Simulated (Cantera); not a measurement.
A perfectly stirred reactor is fed with C2H4 : O2 : N2 = 1 : 5.36 : 20.1 (molar parts), equivalence ratio 0.56, at 1650 Torr; it is adiabatic with a 600 K inlet, and is followed from long to short residence time, starting on the burning branch (τ in s: 0.2, 0.067, 0.023, 0.0078, 0.0026, 0.00089, 0.0003, 0.0001, 3.5e-05).

Model: GRI-Mech 3.0 (53 species, 325 reactions), integrated in Cantera. GRI-Mech 3.0 was tuned for natural gas; its chemistry of ethylene as a main component is partial and can be far from experiment.

Task: What does this change do: inlet temperature 600 to 325 K?

Result: 
```
quantity                                                                          before                                 after
------------------------------------------------  --------------------------------------  ------------------------------------
blow-out, bracketed by the residence times tried  burning at 35.0 µs, the shortest tried  burning at 0.300 ms, out at 0.100 ms
x(C2H4) at τ = 0.200 s                                                           1.22e-6                               3.20e-6
x(O2) at τ = 0.200 s                                                              0.0888                                0.0891
x(H2) at τ = 0.200 s                                                             5.17e-5                               2.33e-5
x(HCN) at τ = 0.200 s                                                            9.18e-9                               2.37e-9
x(NO) at τ = 0.200 s                                                            0.000268                               2.01e-5
x(C2H4) at τ = 2.60 ms                                                           2.27e-5                               4.25e-5
x(O2) at τ = 2.60 ms                                                              0.0895                                0.0901
x(H2) at τ = 2.60 ms                                                            0.000460                              0.000340
x(HCN) at τ = 2.60 ms                                                            1.92e-8                               9.99e-9
x(NO) at τ = 2.60 ms                                                             4.23e-5                               9.69e-6
```

Task: What does this change do: pressure from 1650 Torr to 165 Torr?

Result: 
| quantity | before | after |
|---|---|---|
| blow-out, bracketed by the residence times tried | burning at 35.0 µs, the shortest tried | burning at 0.300 ms, out at 0.100 ms |
| x(C2H4) at τ = 0.200 s | 1.22e-6 | 2.49e-6 |
| x(O2) at τ = 0.200 s | 0.0888 | 0.0887 |
| x(H2) at τ = 0.200 s | 5.17e-5 | 0.000523 |
| x(HCN) at τ = 0.200 s | 9.18e-9 | 7.35e-9 |
| x(NO) at τ = 0.200 s | 0.000268 | 0.000205 |
| x(C2H4) at τ = 2.60 ms | 2.27e-5 | 4.57e-5 |
| x(O2) at τ = 2.60 ms | 0.0895 | 0.0916 |
| x(H2) at τ = 2.60 ms | 0.000460 | 0.00324 |
| x(HCN) at τ = 2.60 ms | 1.92e-8 | 2.85e-8 |
| x(NO) at τ = 2.60 ms | 4.23e-5 | 1.55e-5 |
